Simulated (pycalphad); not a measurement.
An equivalent pycalphad script:

```python
from pycalphad import Database, equilibrium, calculate, variables as v
import numpy as np
db = Database('COST507.tdb')
comps = ['MG', 'CU', 'SI', 'VA']
phases = ['BCC_A2', 'CU19SI6_ETA', 'CU33SI7_DELTA', 'CU4SI_EPSILON', 'CU56SI11_GAMMA', 'CUMG2', 'CUMGSI_SIGMA', 'CUMGSI_TAU', 'DIAMOND_A4', 'FCC_A1', 'HCP_A3', 'LAVES_C15', 'LIQUID', 'MG2SI']
eq = equilibrium(db, comps, phases, {v.X('CU'): 0.0121, v.X('SI'): 0.0355, v.T: np.arange(1650, 349, -25), v.P: 101325, v.N: 1}, output=['HM', 'SM'])
```

Source of the numbers: pycalphad with the COST 507 light-alloy database (1999); pressure 1 atm. No gas phase is included, though pure Mg would boil below 1650 K. These are 1990s assessments: newer ones move some temperatures and phases. Amounts are mole fractions of atoms. Diffusion is slow at the low end, where real alloys seldom reach equilibrium.

Results at three of the temperatures:

```
T = 1325.00 K, P = 101325 Pa, N = 1 mol of atoms
G = -76215 J/mol, H = 38900 J/mol, S = 86.88 J/(mol K)  (SER reference)
chemical potentials (J/mol): Mg -73997, Cu -142817, Si -113021
phase             fraction      x(Mg)      x(Cu)      x(Si)
LIQUID              1.0000     0.9524     0.0121     0.0355
```

```
T = 925.00 K, P = 101325 Pa, N = 1 mol of atoms
G = -43826 J/mol, H = 23820 J/mol, S = 73.13 J/(mol K)  (SER reference)
chemical potentials (J/mol): Mg -41738, Cu -96846, Si -81766
phase             fraction      x(Mg)      x(Cu)      x(Si)
LIQUID              0.9434     0.9695     0.0128     0.0176
MG2SI               0.0566     0.6667       none     0.3333
```

```
T = 550.00 K, P = 101325 Pa, N = 1 mol of atoms
G = -22356 J/mol, H = 3891 J/mol, S = 47.72 J/(mol K)  (SER reference)
chemical potentials (J/mol): Mg -20161, Cu -47966, Si -72514
phase             fraction      x(Mg)      x(Cu)      x(Si)
HCP_A3              0.8573     1.0000   2.15e-05   2.07e-09
MG2SI               0.1065     0.6667       none     0.3333
CUMG2               0.0362     0.6667     0.3333       none
```

Changes of the phase set, refined by bisection:

```tsv
T (K)	phases above	phases below
1002.6	LIQUID	LIQUID + MG2SI
902.0	LIQUID + MG2SI	HCP_A3 + LIQUID + MG2SI
751.5	HCP_A3 + LIQUID + MG2SI	CUMG2 + HCP_A3 + MG2SI
```

Database names, with the compositions (at.%) that they take in these runs: MG2SI: Mg 67 Si 33; CUMG2: Mg 67 Cu 33. HCP_A3 is hcp. An entry "none" or "no" means that the model of the phase leaves that element out.
